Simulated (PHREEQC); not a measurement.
PHREEQC input (Pitzer model, pitzer.dat):

```
SOLUTION 1
  temp 25
  units mol/kgw
  pH 7 charge
  Br 0.15
  Cl 0.000196
  Ca 9.8e-05
  S(6) 0.0083
  Mn 0.0083
END
```

Output (species under 1e-10 mol/kgw left out):

```
Initial solution 1.

-----------------------------Solution composition------------------------------

	Elements           Molality       Moles

	Br                1.500e-01   1.500e-01
	Ca                9.800e-05   9.800e-05
	Cl                1.960e-04   1.960e-04
	Mn                8.300e-03   8.300e-03
	S(6)              8.300e-03   8.300e-03

----------------------------Description of solution----------------------------

                                       pH  =   0.926      Charge balance
                                       pe  =   4.000
    Specific Conductance (µS/cm,  25°C)  = 50331
                        Density (g/cm³)  =   1.00650
                               Volume (L)  =   1.00685
                        Activity of water  =   0.995
                 Ionic strength (mol/kgw)  =   1.714e-01
                       Mass of water (kg)  =   1.000e+00
                 Total alkalinity (eq/kg)  =  -1.500e-01
                       Temperature (°C)  =  25.00
                  Electrical balance (eq)  =   4.701e-12
 Percent error, 100*(Cat-|An|)/(Cat+|An|)  =   0.00
                               Iterations  =  15
                         Gamma iterations  =   3
                      Osmotic coefficient  =   0.93075
                         Density of water  =   0.99704
                                  Total H  = 1.111624e+02
                                  Total O  = 5.553942e+01

----------------------------Distribution of species----------------------------

                                                    MacInnes  MacInnes
                                MacInnes       Log       Log       Log    mole V
   Species          Molality    Activity  Molality  Activity     Gamma  cm³/mol

   H+              1.440e-01   1.186e-01    -0.842    -0.926    -0.084      0.00
   H2O             5.551e+01   9.948e-01     1.744    -0.002     0.000     18.07
Br            1.500e-01
   Br-             1.500e-01   1.088e-01    -0.824    -0.964    -0.140     25.01
Ca            9.800e-05
   Ca+2            9.800e-05   3.445e-05    -4.009    -4.463    -0.454    -17.26
Cl            1.960e-04
   Cl-             1.960e-04   1.428e-04    -3.708    -3.845    -0.138     18.43
Mn            8.300e-03
   Mn+2            8.300e-03   1.880e-03    -2.081    -2.726    -0.645    -17.68
S(6)          8.300e-03
   HSO4-           6.024e-03   4.531e-03    -2.220    -2.344    -0.124     40.62
   SO4-2           2.276e-03   4.009e-04    -2.643    -3.397    -0.754     16.33

------------------------------Saturation indices-------------------------------

  Phase               SI** log IAP   log K(298 K,   1 atm)

  Gypsum           -3.26     -7.86   -4.60  CaSO4:2H2O
  H2O(g)           -1.51     -0.00    1.50  H2O
  Portlandite     -25.42    -30.61   -5.19  Ca(OH)2

**For a gas, SI = log10(fugacity). Fugacity = pressure * phi / 1 atm.
  For ideal gases, phi = 1.
```

Precipitation was switched off in this run. Complexes and solids missing from the database can't appear. Rows of some solids may be left out of the saturation table. The pe isn't typed and stays at its default of 4, so the indices of metals, sulfur and redox gases mean little.
